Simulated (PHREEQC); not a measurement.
Part of a PHREEQC output (ion-association model, wateq4f.dat) (species under 1e-09 mol/kgw left out):

```
Initial solution 1.

-----------------------------Solution composition------------------------------

	Elements           Molality       Moles

	Cl                2.000e-01   2.000e-01
	F                 2.200e-02   2.200e-02
	Na                2.100e-02   2.100e-02

----------------------------Description of solution----------------------------

                                       pH  =   0.845      Charge balance
                                       pe  =   4.000
                        Activity of water  =   0.993
                 Ionic strength (mol/kgw)  =   2.001e-01
                       Mass of water (kg)  =   1.000e+00
                 Total alkalinity (eq/kg)  =  -2.010e-01
                       Temperature (°C)  =  25.00
                  Electrical balance (eq)  =  -2.135e-15
 Percent error, 100*(Cat-|An|)/(Cat+|An|)  =  -0.00
                               Iterations  =  10
                                  Total H  = 1.112134e+02
                                  Total O  = 5.550622e+01

----------------------------Distribution of species----------------------------

                                               Log       Log       Log    mole V
   Species          Molality    Activity  Molality  Activity     Gamma  cm³/mol

   H+              1.791e-01   1.429e-01    -0.747    -0.845    -0.098      0.00
   H2O             5.551e+01   9.928e-01     1.744    -0.003     0.000     18.07
Cl            2.000e-01
   Cl-             2.000e-01   1.424e-01    -0.699    -0.847    -0.148     (0)
F             2.200e-02
   HF              1.972e-02   2.065e-02    -1.705    -1.685     0.020     (0)
   H2F2            1.061e-03   1.111e-03    -2.974    -2.954     0.020     (0)
   F-              1.363e-04   9.636e-05    -3.865    -4.016    -0.151     (0)
   HF2-            1.080e-05   7.635e-06    -4.967    -5.117    -0.151     (0)
   NaF             8.268e-07   8.658e-07    -6.083    -6.063     0.020     (0)
Na            2.100e-02
   Na+             2.100e-02   1.561e-02    -1.678    -1.806    -0.129     (0)
   NaF             8.268e-07   8.658e-07    -6.083    -6.063     0.020     (0)

------------------------------Saturation indices-------------------------------

  Phase               SI** log IAP   log K(298 K,   1 atm)

  H2(g)            -9.69    -12.84   -3.15  H2
  H2O(g)           -1.51     -0.00    1.51  H2O
  Halite           -4.24     -2.65    1.58  NaCl
  O2(g)           -63.81    -66.71   -2.89  O2

**For a gas, SI = log10(fugacity). Fugacity = pressure * phi / 1 atm.
  For ideal gases, phi = 1.
```

Q: What share of the F does its main species hold, and what mean charge does dissolved F carry?

A: HF holds 90 % of the F; over all its species the charge per F is -0.01.

This is a speciation only: nothing precipitates in the calculation. Complexes and solids missing from the database can't appear. wateq4f.dat counts part of the HF as a dimer, H2F2, which phreeqc.dat doesn't know; its constant is uncertain. Rows of some solids may be left out of the saturation table. The pe isn't typed and stays at its default of 4, so the indices of metals, sulfur and redox gases mean little.
